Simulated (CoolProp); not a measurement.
A single-stage vapour-compression cycle with the fluid: evaporating at 199.15 K (dew point), condensing at 259.15 K (bubble point), superheat 5 K, subcooling 2 K, compressor efficiency 0.7, no pressure losses. The same conditions are run with several fluids, on thermodynamics alone (safety and materials aside).

Computed with CoolProp (reference Helmholtz-energy equation of state of each fluid (fluoroethane (R161): Wu 2012; CHF3 (R23): Penoncello 2003; nitrous oxide: Lemmon 2006; carbonyl sulfide: Lemmon 2006; hydrogen sulfide: Lemmon 2006; propane: Lemmon 2009)).

Rank fluoroethane (R161), CHF3 (R23), nitrous oxide, carbonyl sulfide, hydrogen sulfide, propane by cooling COP, highest first.

propane (1.85), fluoroethane (R161) (1.84), carbonyl sulfide (1.80), hydrogen sulfide (1.73), nitrous oxide (1.65), CHF3 (R23) (1.64)

| fluid | pressure ratio | discharge temperature (K) | refrigerating effect (kJ/kg) | volumetric capacity (kJ/m³) |
|---|---|---|---|---|
| fluoroethane (R161) | 20.2 | 366.5 | 353 | 133 |
| CHF3 (R23) | 10.6 | 350.0 | 157 | 1080 |
| nitrous oxide | 9.56 | 390.1 | 255 | 1540 |
| carbonyl sulfide | 14.5 | 414.0 | 258 | 267 |
| hydrogen sulfide | 14.0 | 462.2 | 451 | 439 |
| propane | 15.7 | 325.9 | 333 | 168 |
